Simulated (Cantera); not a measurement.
A freely propagating, adiabatic, planar premixed flame of 8.34 % C2H4, 19.3 % O2, 72.4 % N2, equivalence ratio 1.3, unburnt at 548 K and 7.60 atm; unity-Lewis-number transport, grid criteria slope 0.08 and curve 0.16, no radiation.

Detailed kinetics in Cantera: GRI-Mech 3.0 (53 species, 325 reactions). GRI-Mech 3.0 was tuned for natural gas; its chemistry of ethylene as a main component is partial and can be far from experiment. Unity Lewis numbers drop preferential diffusion, which matters most where H2 and H carry the flame. Burning velocities carry a grid error of a few per cent, more on coarse grids.

Problem. Predict: laminar burning velocity; thermal thickness; peak x(CH3); peak x(CH4).

Solution. 
* **laminar burning velocity**: 119 cm/s
* **thermal thickness**: 0.0393 mm
* **peak x(CH3)**: 0.00100
* **peak x(CH4)**: 0.00169
